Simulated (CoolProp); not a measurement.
A single-stage vapour-compression cycle with the fluid: evaporating at 230.15 K (dew point), condensing at 253.15 K (bubble point), superheat 5 K, subcooling 2 K, compressor efficiency 0.75, no pressure losses. The same conditions are run with several fluids, on thermodynamics alone (safety and materials aside).

Values from CoolProp's reference Helmholtz-energy equation of state of each fluid (hydrogen sulfide: Lemmon 2006; trans-2-butene: Lemmon 2005; R152A: Outcalt 1996; R227EA: Lemmon 2016; carbonyl sulfide: Lemmon 2006; R1123: Akasaka 2020).

Q: Rank hydrogen sulfide, trans-2-butene, R152A, R227EA, carbonyl sulfide, R1123 by cooling COP, highest first.

A: trans-2-butene (7.05), R152A (6.96), R227EA (6.92), carbonyl sulfide (6.85), R1123 (6.80), hydrogen sulfide (6.75)

```tsv
fluid	pressure ratio	discharge temperature (K)	refrigerating effect (kJ/kg)	volumetric capacity (kJ/m³)
hydrogen sulfide	2.41	309.8	488	2000
trans-2-butene	3.24	276.7	406	153
R152A	2.99	285.6	317	441
R227EA	3.17	261.8	124	299
carbonyl sulfide	2.44	299.4	282	1250
R1123	2.41	275.6	187	2000
```
